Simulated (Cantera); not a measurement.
An isothermal, constant-pressure homogeneous reactor starts with 2.31 % C2H4, 1.44 % O2, 96.2 % N2, at 1450 K and 150000 Pa.

Model: GRI-Mech 3.0 (53 species, 325 reactions), integrated in Cantera. GRI-Mech 3.0 was tuned for natural gas; its chemistry of ethylene as a main component is partial and can be far from experiment. GRI-Mech 3.0 stops at C3 and has no aromatics, soot or wall deposition, so with more carbon than oxygen in the feed, carbon stays in small species such as C2H2 where larger ones or solid carbon would form.

x: mole fraction; the columns are a selection and need not sum to one.

```csv
t (s),x C2H4,x O2,x NO,x HO2,x CH2CO
3.00e-6,0.0231,0.0144,<1e-12,1.13e-10,2.96e-10
1.59e-5,0.0231,0.0144,<1e-12,7.53e-9,1.91e-8
8.45e-5,0.0202,0.0128,?,6.33e-5,0.000739
0.000448,0.00631,0.00297,?,2.52e-6,0.000761
0.00238,0.00207,0.000944,?,2.88e-7,0.000174
0.0126,0.000452,0.000279,?,4.24e-8,3.58e-5
0.0669,0.000185,5.13e-5,?,3.90e-9,5.52e-6
0.355,0.000170,1.52e-6,?,7.69e-11,9.64e-7
1.88,0.000176,<1e-12,?,<1e-12,7.84e-7
10.0,0.000188,<1e-12,5.73e-10,<1e-12,6.35e-7
```

**Question.** What belongs in the gaps?

**Answer.** 
- 8.45e-5, x NO: 9.41e-9
- 0.000448, x NO: 1.45e-7
- 0.00238, x NO: 8.30e-8
- 0.0126, x NO: 5.32e-8
- 0.0669, x NO: 3.99e-8
- 0.355, x NO: 3.02e-8
- 1.88, x NO: 1.07e-8
